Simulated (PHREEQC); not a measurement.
PHREEQC input (ion-association model, wateq4f.dat):

```
SOLUTION 1
  temp 25
  units mg/L
  pH 3.8
  pe 10
  Na 43.1
  K 144
  Ca 27.3
  Mg 39.3
  Cl 33.2
  S(6) 484 as SO4
  Ba 0.158
  Zn 1.11
  N(5) 1.27 as NO3
  B 0.378
END
```

Output (species under 1e-08 mol/kgw left out):

```
Initial solution 1.

-----------------------------Solution composition------------------------------

	Elements           Molality       Moles

	B                 3.499e-05   3.499e-05
	Ba                1.151e-06   1.151e-06
	Ca                6.817e-04   6.817e-04
	Cl                9.372e-04   9.372e-04
	K                 3.686e-03   3.686e-03
	Mg                1.618e-03   1.618e-03
	N(5)              2.050e-05   2.050e-05
	Na                1.876e-03   1.876e-03
	S(6)              5.042e-03   5.042e-03
	Zn                1.699e-05   1.699e-05

----------------------------Description of solution----------------------------

                                       pH  =   3.800
                                       pe  =  10.000
                        Activity of water  =   1.000
                 Ionic strength (mol/kgw)  =   1.532e-02
                       Mass of water (kg)  =   1.000e+00
                 Total alkalinity (eq/kg)  =  -2.224e-04
                       Temperature (°C)  =  25.00
                  Electrical balance (eq)  =  -6.229e-04
 Percent error, 100*(Cat-|An|)/(Cat+|An|)  =  -3.33
                               Iterations  =   4
                                  Total H  = 1.110128e+02
                                  Total O  = 5.552655e+01

----------------------------Distribution of species----------------------------

                                               Log       Log       Log    mole V
   Species          Molality    Activity  Molality  Activity     Gamma  cm³/mol

   H+              1.763e-04   1.585e-04    -3.754    -3.800    -0.046      0.00
   H2O             5.551e+01   9.998e-01     1.744    -0.000     0.000     18.07
B             3.499e-05
   H3BO3           3.499e-05   3.512e-05    -4.456    -4.454     0.002     (0)
Ba            1.151e-06
   Ba+2            6.353e-07   3.918e-07    -6.197    -6.407    -0.210     (0)
   BaSO4           5.161e-07   5.179e-07    -6.287    -6.286     0.002     (0)
Ca            6.817e-04
   Ca+2            5.142e-04   3.190e-04    -3.289    -3.496    -0.207     (0)
   CaSO4           1.673e-04   1.679e-04    -3.777    -3.775     0.002     (0)
   CaHSO4+         1.764e-07   1.559e-07    -6.753    -6.807    -0.054     (0)
Cl            9.372e-04
   Cl-             9.372e-04   8.256e-04    -3.028    -3.083    -0.055     (0)
   ZnCl+           1.914e-08   1.689e-08    -7.718    -7.772    -0.054     (0)
K             3.686e-03
   K+              3.619e-03   3.188e-03    -2.441    -2.496    -0.055     (0)
   KSO4-           6.656e-05   5.908e-05    -4.177    -4.229    -0.052     (0)
Mg            1.618e-03
   Mg+2            1.167e-03   7.310e-04    -2.933    -3.136    -0.203     (0)
   MgSO4           4.503e-04   4.519e-04    -3.346    -3.345     0.002     (0)
N(5)          2.050e-05
   NO3-            2.050e-05   1.801e-05    -4.688    -4.745    -0.056     (0)
Na            1.876e-03
   Na+             1.852e-03   1.638e-03    -2.732    -2.786    -0.053     (0)
   NaSO4-          2.440e-05   2.166e-05    -4.613    -4.664    -0.052     (0)
S(6)          5.042e-03
   SO4-2           4.282e-03   2.637e-03    -2.368    -2.579    -0.210     (0)
   MgSO4           4.503e-04   4.519e-04    -3.346    -3.345     0.002     (0)
   CaSO4           1.673e-04   1.679e-04    -3.777    -3.775     0.002     (0)
   KSO4-           6.656e-05   5.908e-05    -4.177    -4.229    -0.052     (0)
   HSO4-           4.595e-05   4.064e-05    -4.338    -4.391    -0.053     (0)
   NaSO4-          2.440e-05   2.166e-05    -4.613    -4.664    -0.052     (0)
   ZnSO4           4.681e-06   4.698e-06    -5.330    -5.328     0.002     (0)
   BaSO4           5.161e-07   5.179e-07    -6.287    -6.286     0.002     (0)
   CaHSO4+         1.764e-07   1.559e-07    -6.753    -6.807    -0.054     (0)
   Zn(SO4)2-2      1.654e-07   1.007e-07    -6.782    -6.997    -0.215     (0)
Zn            1.699e-05
   Zn+2            1.213e-05   7.599e-06    -4.916    -5.119    -0.203     (0)
   ZnSO4           4.681e-06   4.698e-06    -5.330    -5.328     0.002     (0)
   Zn(SO4)2-2      1.654e-07   1.007e-07    -6.782    -6.997    -0.215     (0)
   ZnCl+           1.914e-08   1.689e-08    -7.718    -7.772    -0.054     (0)

------------------------------Saturation indices-------------------------------

  Phase               SI** log IAP   log K(298 K,   1 atm)

  Barite            0.98     -8.99   -9.97  BaSO4
  Bianchite        -5.93     -7.70   -1.76  ZnSO4:6H2O
  Brucite         -12.38      4.46   16.84  Mg(OH)2
  Epsomite         -3.58     -5.72   -2.14  MgSO4:7H2O
  Goslarite        -5.74     -7.70   -1.96  ZnSO4:7H2O
  Gypsum           -1.49     -6.08   -4.58  CaSO4:2H2O
  H2(g)           -27.60    -30.75   -3.15  H2
  H2O(g)           -1.51     -0.00    1.51  H2O
  Halite           -7.45     -5.87    1.58  NaCl
  Mirabilite       -7.04     -8.15   -1.11  Na2SO4:10H2O
  O2(g)           -27.99    -30.88   -2.89  O2
  Portlandite     -18.70      4.10   22.80  Ca(OH)2
  Thenardite       -7.97     -8.15   -0.18  Na2SO4
  Zincite(c)       -8.66      2.48   11.14  ZnO
  Zincosite       -10.71     -7.70    3.01  ZnSO4
  Zn(NO3)2:6H2O   -18.05    -14.61    3.44  Zn(NO3)2:6H2O
  Zn(OH)2-a        -9.97      2.48   12.45  Zn(OH)2
  Zn(OH)2-b        -9.27      2.48   11.75  Zn(OH)2
  Zn(OH)2-c        -9.72      2.48   12.20  Zn(OH)2
  Zn(OH)2-e        -9.02      2.48   11.50  Zn(OH)2
  Zn(OH)2-g        -9.23      2.48   11.71  Zn(OH)2
  Zn2(OH)2SO4     -12.72     -5.22    7.50  Zn2(OH)2SO4
  Zn2(OH)3Cl      -17.12     -1.92   15.20  Zn2(OH)3Cl
  Zn3O(SO4)2      -31.94    -12.92   19.02  ZnO:2ZnSO4
  Zn4(OH)6SO4     -28.66     -0.26   28.40  Zn4(OH)6SO4
  Zn5(OH)8Cl2     -39.86     -1.36   38.50  Zn5(OH)8Cl2
  ZnCl2           -18.32    -11.29    7.03  ZnCl2
  ZnMetal         -50.88    -25.12   25.76  Zn
  ZnO(a)           -8.83      2.48   11.31  ZnO
  ZnSO4:H2O        -7.13     -7.70   -0.57  ZnSO4:H2O

**For a gas, SI = log10(fugacity). Fugacity = pressure * phi / 1 atm.
  For ideal gases, phi = 1.
```

This is a speciation only: nothing precipitates in the calculation. The solution is supersaturated, for example in Barite, so a real one may precipitate; this is no full list. Species that the database lacks are ignored. Rows of some solids may be left out of the saturation table.
